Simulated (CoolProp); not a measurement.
A single-stage vapour-compression cycle with R1234ze(Z): evaporating at 291.15 K (dew point), condensing at 348.15 K (bubble point), superheat 8 K, subcooling 5 K, compressor efficiency 0.65, no pressure losses. Each further row changes one setting.

The numbers come from the reference Helmholtz-energy equation of state, Akasaka 2019 in CoolProp.

| case | cooling COP | pressure ratio | discharge temperature (K) | refrigerating effect (kJ/kg) | volumetric capacity (kJ/m³) |
|---|---|---|---|---|---|
| as stated | 2.65 | 5.50 | 372.3 | 148 | 993 |
| evaporating temperature 296.15 K | 3.03 | 4.60 | 370.2 | 151 | 1200 |
| condensing temperature 343.15 K | 3.00 | 4.85 | 366.7 | 155 | 1040 |
| subcooling 10 K | 2.78 | 5.50 | 372.3 | 155 | 1040 |
| superheat 18 K | 2.69 | 5.50 | 382.7 | 157 | 1010 |
| compressor efficiency 0.55 | 2.25 | 5.50 | 381.6 | 148 | 993 |
